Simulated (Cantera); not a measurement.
A counterflow diffusion flame at 0.350 bar, nozzles 20 mm apart: fuel side C₂H₄ = 1 (molar parts) at 300 K, oxidiser side O₂ : N₂ = 0.17 : 0.83 (molar parts) at 425 K, fuel mass flux 1 times the oxidiser's; mixture-averaged transport, no radiation.

Cantera simulation using GRI-Mech 3.0 (53 species, 325 reactions); the numbers are that mechanism's predictions, not measurements. GRI-Mech 3.0 was tuned for natural gas; its chemistry of ethylene as a main component is partial and can be far from experiment. GRI-Mech 3.0 has no aromatics or soot, which form on the fuel side of real flames. The maximum strain rate includes the flame's own expansion and is several times the mean. A flux with no burning solution from the previous one only brackets extinction.

x: mole fraction; the columns are a selection and need not sum to one.

```json
[
 {"oxidiser flux (kg/m²/s)": "0.087", "max strain (1/s)": "176", "mean strain (1/s)": "26.4", "T max (K)": "1886", "peak x OH": "0.00500", "peak x H": "0.00637", "peak x NO": "0.000174", "peak x CO": "0.0677", "peak x C₂H₂": "0.0678"},
 {"oxidiser flux (kg/m²/s)": "0.12", "max strain (1/s)": "(withheld)", "mean strain (1/s)": "36.4", "T max (K)": "1866", "peak x OH": "0.00480", "peak x H": "0.00655", "peak x NO": "(withheld)", "peak x CO": "0.0676", "peak x C₂H₂": "0.0663"},
 {"oxidiser flux (kg/m²/s)": "0.18", "max strain (1/s)": "328", "mean strain (1/s)": "54.5", "T max (K)": "1843", "peak x OH": "0.00457", "peak x H": "0.00676", "peak x NO": "0.000131", "peak x CO": "0.0685", "peak x C₂H₂": "0.0642"},
 {"oxidiser flux (kg/m²/s)": "0.25", "max strain (1/s)": "434", "mean strain (1/s)": "75.7", "T max (K)": "1819", "peak x OH": "0.00430", "peak x H": "0.00682", "peak x NO": "0.000108", "peak x CO": "0.0700", "peak x C₂H₂": "0.0616"},
 {"oxidiser flux (kg/m²/s)": "0.35", "max strain (1/s)": "580", "mean strain (1/s)": "106", "T max (K)": "1790", "peak x OH": "0.00397", "peak x H": "0.00678", "peak x NO": "8.36e-5", "peak x CO": "0.0727", "peak x C₂H₂": "0.0581"},
 {"oxidiser flux (kg/m²/s)": "0.5", "max strain (1/s)": "785", "mean strain (1/s)": "151", "T max (K)": "1751", "peak x OH": "0.00350", "peak x H": "0.00651", "peak x NO": "5.68e-5", "peak x CO": "0.0773", "peak x C₂H₂": "0.0527"},
 {"oxidiser flux (kg/m²/s)": "0.71", "max strain (1/s)": "(withheld)", "mean strain (1/s)": "215", "T max (K)": "1695", "peak x OH": "(withheld)", "peak x H": "(withheld)", "peak x NO": "(withheld)", "peak x CO": "(withheld)", "peak x C₂H₂": "(withheld)"},
 {"oxidiser flux (kg/m²/s)": "1", "max strain (1/s)": "1380", "mean strain (1/s)": "303", "T max (K)": "1598", "peak x OH": "0.00180", "peak x H": "0.00417", "peak x NO": "7.59e-6", "peak x CO": "0.0955", "peak x C₂H₂": "0.0322"}
]
```

Question: Fill in the missing entries.

Answer: 
- 0.12, max strain (1/s): 231
- 0.12, peak x NO: 0.000155
- 0.71, max strain (1/s): 1050
- 0.71, peak x OH: 0.00286
- 0.71, peak x H: 0.00585
- 0.71, peak x NO: 3.07e-5
- 0.71, peak x CO: 0.0843
- 0.71, peak x C₂H₂: 0.0451
